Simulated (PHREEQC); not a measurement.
Part of a PHREEQC output (ion-association model, wateq4f.dat) (species under 1e-09 mol/kgw left out):

```
Initial solution 1.

-----------------------------Solution composition------------------------------

	Elements           Molality       Moles

	As(5)             4.600e-03   4.600e-03
	Cl                7.200e-01   7.200e-01
	Fe(3)             2.400e-01   2.400e-01
	Na                9.200e-03   9.200e-03
	S(6)              8.000e-02   8.000e-02

----------------------------Description of solution----------------------------

                                       pH  =   1.047      Charge balance
                                       pe  =   4.000
                        Activity of water  =   0.984
                 Ionic strength (mol/kgw)  =   7.757e-01
                       Mass of water (kg)  =   1.000e+00
                 Total alkalinity (eq/kg)  =  -6.354e-01
                       Temperature (°C)  =  20.00
                  Electrical balance (eq)  =  -3.515e-15
 Percent error, 100*(Cat-|An|)/(Cat+|An|)  =  -0.00
                               Iterations  =  17
                                  Total H  = 1.111785e+02
                                  Total O  = 5.584536e+01

----------------------------Distribution of species----------------------------

                                               Log       Log       Log    mole V
   Species          Molality    Activity  Molality  Activity     Gamma  cm³/mol

   H+              1.194e-01   8.981e-02    -0.923    -1.047    -0.124      0.00
   H2O             5.551e+01   9.844e-01     1.744    -0.007     0.000     18.05
As(5)         4.600e-03
   H3AsO4          4.212e-03   5.036e-03    -2.376    -2.298     0.078     (0)
   H2AsO4-         3.881e-04   2.950e-04    -3.411    -3.530    -0.119     (0)
Cl            7.200e-01
   Cl-             5.248e-01   3.236e-01    -0.280    -0.490    -0.210     (0)
   FeCl+2          1.050e-01   1.959e-02    -0.979    -1.708    -0.729     (0)
   FeCl2+          4.376e-02   3.326e-02    -1.359    -1.478    -0.119     (0)
   FeCl3           9.003e-04   1.076e-03    -3.046    -2.968     0.078     (0)
Fe(3)         2.400e-01
   FeCl+2          1.050e-01   1.959e-02    -0.979    -1.708    -0.729     (0)
   FeCl2+          4.376e-02   3.326e-02    -1.359    -1.478    -0.119     (0)
   FeSO4+          3.936e-02   2.587e-02    -1.405    -1.587    -0.182     (0)
   Fe+3            3.064e-02   2.355e-03    -1.514    -2.628    -1.114     (0)
   FeHSO4+2        1.875e-02   6.257e-03    -1.727    -2.204    -0.477     (0)
   FeCl3           9.003e-04   1.076e-03    -3.046    -2.968     0.078     (0)
   Fe(SO4)2-       8.183e-04   6.220e-04    -3.087    -3.206    -0.119     (0)
   FeOH+2          6.624e-04   1.235e-04    -3.179    -3.908    -0.729     (0)
   Fe2(OH)2+4      4.085e-05   5.068e-07    -4.389    -6.295    -1.906     (0)
   Fe(OH)2+        5.520e-07   3.697e-07    -6.258    -6.432    -0.174     (0)
   Fe3(OH)4+5      5.958e-08   6.259e-11    -7.225   -10.204    -2.979     (0)
Na            9.200e-03
   Na+             9.147e-03   6.497e-03    -2.039    -2.187    -0.149     (0)
   NaSO4-          5.278e-05   3.535e-05    -4.278    -4.452    -0.174     (0)
S(6)          8.000e-02
   FeSO4+          3.936e-02   2.587e-02    -1.405    -1.587    -0.182     (0)
   FeHSO4+2        1.875e-02   6.257e-03    -1.727    -2.204    -0.477     (0)
   HSO4-           1.374e-02   8.798e-03    -1.862    -2.056    -0.194     (0)
   SO4-2           6.456e-03   1.121e-03    -2.190    -2.950    -0.760     (0)
   Fe(SO4)2-       8.183e-04   6.220e-04    -3.087    -3.206    -0.119     (0)
   NaSO4-          5.278e-05   3.535e-05    -4.278    -4.452    -0.174     (0)

------------------------------Saturation indices-------------------------------

  Phase               SI** log IAP   log K(293 K,   1 atm)

  As2O5(cr)       -12.90     -4.58    8.32  As2O5
  Fe(OH)2.7Cl.3     3.07      0.03   -3.04  Fe(OH)2.7Cl0.3
  Fe(OH)3(a)       -4.40      0.49    4.89  Fe(OH)3
  Goethite          1.32      0.50   -0.82  FeOOH
  H2(g)           -10.09    -13.22   -3.13  H2
  H2O(g)           -1.65     -0.01    1.64  H2O
  Halite           -4.25     -2.68    1.57  NaCl
  Hematite          4.63      1.00   -3.62  Fe2O3
  Jarosite-Na      -4.91     -9.73   -4.83  NaFe3(SO4)2(OH)6
  JarositeH        -3.90     -8.60   -4.70  (H3O)Fe3(SO4)2(OH)6
  Maghemite        -5.38      1.00    6.39  Fe2O3
  Mirabilite       -6.04     -7.39   -1.35  Na2SO4:10H2O
  O2(g)           -64.74    -67.59   -2.85  O2
  Scorodite        -2.70    -22.95  -20.25  FeAsO4:2H2O
  Thenardite       -7.15     -7.32   -0.17  Na2SO4

**For a gas, SI = log10(fugacity). Fugacity = pressure * phi / 1 atm.
  For ideal gases, phi = 1.
```

What share of the Fe does its main species hold, and what mean charge does dissolved Fe carry?

FeCl+2 holds 44 % of the Fe; over all its species the charge per Fe is 1.76.

This is a speciation only: nothing precipitates in the calculation. Examples of supersaturated solids here: Hematite (slow to form), Goethite (slow to form). Others may be too. The ionic strength is past about 0.7 mol/kgw, beyond the range of this activity model, so the values are rough. Complexes and solids missing from the database can't appear. The database's scorodite may be far more soluble than the real mineral, and it has no iron arsenate complexes; the constant wasn't checked at its source. Rows of some solids may be left out of the saturation table. The pe isn't typed and stays at its default of 4, so the indices of metals, sulfur and redox gases mean little.
